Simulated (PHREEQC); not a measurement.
PHREEQC input (ion-association model, phreeqc.dat):

```
SOLUTION 1
  temp 25
  pressure 10
  units mol/kgw
  pH 7 charge
  F 0.0266
  N(-3) 0.0094
  Si 0.0039
  P 0.00047
  Cl 0.015
END
```

Output:

```
Initial solution 1.

-----------------------------Solution composition------------------------------

	Elements           Molality       Moles

	Cl                1.500e-02   1.500e-02
	F                 2.660e-02   2.660e-02
	N(-3)             9.400e-03   9.400e-03
	P                 4.700e-04   4.700e-04
	Si                3.900e-03   3.900e-03

----------------------------Description of solution----------------------------

                                       pH  =   1.930      Charge balance
                                       pe  =   4.000
    Specific Conductance (µS/cm,  25°C)  = 5878
                        Density (g/cm³)  =   0.99816
                               Volume (L)  =   1.00325
                        Activity of water  =   0.999
                 Ionic strength (mol/kgw)  =   2.642e-02
                       Mass of water (kg)  =   1.000e+00
                 Total alkalinity (eq/kg)  =  -3.267e-02
                       Temperature (°C)  =  25.00
                           Pressure (atm)  = 10.00
                  Electrical balance (eq)  =   5.968e-15
 Percent error, 100*(Cat-|An|)/(Cat+|An|)  =   0.00
                               Iterations  =   9
                                  Total H  = 1.110701e+02
                                  Total O  = 5.550913e+01

----------------------------Distribution of species----------------------------

                                               Log       Log       Log    mole V
   Species          Molality    Activity  Molality  Activity     Gamma  cm³/mol

   H+              1.338e-02   1.176e-02    -1.874    -1.930    -0.056      0.00
   OH-             1.018e-12   8.670e-13   -11.992   -12.062    -0.070     -3.92
   H2O             5.551e+01   9.992e-01     1.744    -0.000     0.000     18.06
Cl            1.500e-02
   Cl-             1.500e-02   1.280e-02    -1.824    -1.893    -0.069     18.20
F             2.660e-02
   HF              4.438e-03   4.466e-03    -2.353    -2.350     0.003     12.52
   SiF6-2          3.642e-03   1.994e-03    -2.439    -2.700    -0.262     43.03
   F-              2.988e-04   2.545e-04    -3.525    -3.594    -0.070     -1.17
   HF2-            5.070e-06   4.343e-06    -5.295    -5.362    -0.067     22.19
H(0)          1.926e-15
   H2              9.630e-16   9.689e-16   -15.016   -15.014     0.003     28.60
N(-3)         9.400e-03
   NH4+            9.400e-03   7.944e-03    -2.027    -2.100    -0.073     18.08
   NH3             3.817e-10   3.840e-10    -9.418    -9.416     0.003     24.43
O(0)          0.000e+00
   O2              0.000e+00   0.000e+00   -62.364   -62.361     0.003     30.39
P             4.700e-04
   H3PO4           2.802e-04   2.819e-04    -3.553    -3.550     0.003     47.37
   H2PO4-          1.898e-04   1.637e-04    -3.722    -3.786    -0.064     33.35
   HPO4-2          1.593e-09   8.724e-10    -8.798    -9.059    -0.262      7.24
   PO4-3           1.392e-19   3.380e-20   -18.857   -19.471    -0.615    -22.06
Si            3.900e-03
   SiF6-2          3.642e-03   1.994e-03    -2.439    -2.700    -0.262     43.03
   H4SiO4          2.579e-04   2.595e-04    -3.589    -3.586     0.003     52.09
   H3SiO4-         3.841e-12   3.282e-12   -11.416   -11.484    -0.068     28.12
   H2SiO4-2        3.469e-23   1.918e-23   -22.460   -22.717    -0.257     (0)

------------------------------Saturation indices-------------------------------

  Phase               SI** log IAP   log K(298 K,  10 atm)

  Chalcedony       -0.03     -3.59   -3.55  SiO2
  H2(g)           -11.91    -15.01   -3.11  H2
  H2O(g)           -1.50     -0.00    1.50  H2O
  NH3(g)          -11.21     -9.42    1.79  NH3
  O2(g)           -59.46    -62.36   -2.90  O2
  Quartz            0.39     -3.59   -3.98  SiO2
  SiO2(a)          -0.87     -3.59   -2.71  SiO2

**For a gas, SI = log10(fugacity). Fugacity = pressure * phi / 1 atm.
  For ideal gases, phi = 1.
```

No solid was allowed to form. Examples of supersaturated solids here: Quartz (slow to form). Others may be too. Species that the database lacks are ignored. SiF6-2 is the database's only silicon fluoride. Rows of some solids may be left out of the saturation table. The pe isn't typed and stays at its default of 4, so the indices of metals, sulfur and redox gases mean little. The printed conductance leaves out ions that have no diffusion coefficient in the database.
